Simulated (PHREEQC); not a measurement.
Synthetic water in mg/kgw, 20 °C, pH 7.66:

```json
[
 {"constituent": "Na", "mg/kgw": "1890"},
 {"constituent": "K", "mg/kgw": "138"},
 {"constituent": "Ca", "mg/kgw": "75.7"},
 {"constituent": "Mg", "mg/kgw": "32.7"},
 {"constituent": "Cl", "mg/kgw": "2040"},
 {"constituent": "S(6) as SO4", "mg/kgw": "1890"},
 {"constituent": "Alkalinity as HCO3", "mg/kgw": "13.1"},
 {"constituent": "Ba", "mg/kgw": "2.75"}
]
```

Cl is adjusted to close the charge balance.
Valence states are taken as typed.

Equilibrium calculation in PHREEQC: Pitzer model, pitzer.dat.

Task: The ionic strength comes out as 0.115 mol/kgw. What activity coefficients do Mg+2, Na+, Ca+2, K+, HCO3- get?

Result: Mg+2 0.30, Na+ 0.77, Ca+2 0.27, K+ 0.75, HCO3- 0.85. Single-ion values are on the MacInnes scale.

No solid was allowed to form. Examples of supersaturated solids here: Barite. Others may be too. Species that the database lacks are ignored.
